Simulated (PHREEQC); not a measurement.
PHREEQC input (ion-association model, phreeqc.dat):

```
SOLUTION 1
  temp 25
  units mmol/kgw
  pH 7 charge
  Cl 4.2
  Mg 2.1
  S(6) 19
  Na 38
END
```

Output (species under 1e-08 mol/kgw left out):

```
Initial solution 1.

-----------------------------Solution composition------------------------------

	Elements           Molality       Moles

	Cl                4.200e-03   4.200e-03
	Mg                2.100e-03   2.100e-03
	Na                3.800e-02   3.800e-02
	S(6)              1.900e-02   1.900e-02

----------------------------Description of solution----------------------------

                                       pH  =   7.070      Charge balance
                                       pe  =   4.000
    Specific Conductance (µS/cm,  25°C)  = 3982
                        Density (g/cm³)  =   0.99964
                               Volume (L)  =   1.00326
                        Activity of water  =   0.999
                 Ionic strength (mol/kgw)  =   5.683e-02
                       Mass of water (kg)  =   1.000e+00
                 Total alkalinity (eq/kg)  =   2.525e-18
                       Temperature (°C)  =  25.00
                  Electrical balance (eq)  =   0.000e+00
 Percent error, 100*(Cat-|An|)/(Cat+|An|)  =   0.00
                               Iterations  =   5
                                  Total H  = 1.110124e+02
                                  Total O  = 5.558222e+01

----------------------------Distribution of species----------------------------

                                               Log       Log       Log    mole V
   Species          Molality    Activity  Molality  Activity     Gamma  cm³/mol

   OH-             1.479e-07   1.188e-07    -6.830    -6.925    -0.095     -3.85
   H+              1.003e-07   8.514e-08    -6.999    -7.070    -0.071      0.00
   H2O             5.551e+01   9.990e-01     1.744    -0.000     0.000     18.07
Cl            4.200e-03
   Cl-             4.200e-03   3.385e-03    -2.377    -2.470    -0.094     18.27
Mg            2.100e-03
   Mg+2            1.162e-03   5.454e-04    -2.935    -3.263    -0.329    -21.28
   MgSO4           9.377e-04   9.501e-04    -3.028    -3.022     0.006      5.84
   MgOH+           2.797e-08   2.324e-08    -7.553    -7.634    -0.081     (0)
Na            3.800e-02
   Na+             3.664e-02   2.996e-02    -1.436    -1.524    -0.087     -1.19
   NaSO4-          1.358e-03   1.116e-03    -2.867    -2.952    -0.085     15.58
S(6)          1.900e-02
   SO4-2           1.670e-02   7.431e-03    -1.777    -2.129    -0.352     15.29
   NaSO4-          1.358e-03   1.116e-03    -2.867    -2.952    -0.085     15.58
   MgSO4           9.377e-04   9.501e-04    -3.028    -3.022     0.006      5.84
   HSO4-           7.558e-08   6.151e-08    -7.122    -7.211    -0.089     40.47

------------------------------Saturation indices-------------------------------

  Phase               SI** log IAP   log K(298 K,   1 atm)

  H2(g)           -22.19    -25.29   -3.10  H2
  H2O(g)           -1.50     -0.00    1.50  H2O
  Halite           -5.56     -3.99    1.57  NaCl
  O2(g)           -38.91    -41.80   -2.89  O2

**For a gas, SI = log10(fugacity). Fugacity = pressure * phi / 1 atm.
  For ideal gases, phi = 1.
```

No solid was allowed to form. Rows of some solids may be left out of the saturation table. The pe isn't typed and stays at its default of 4, so the indices of metals, sulfur and redox gases mean little.
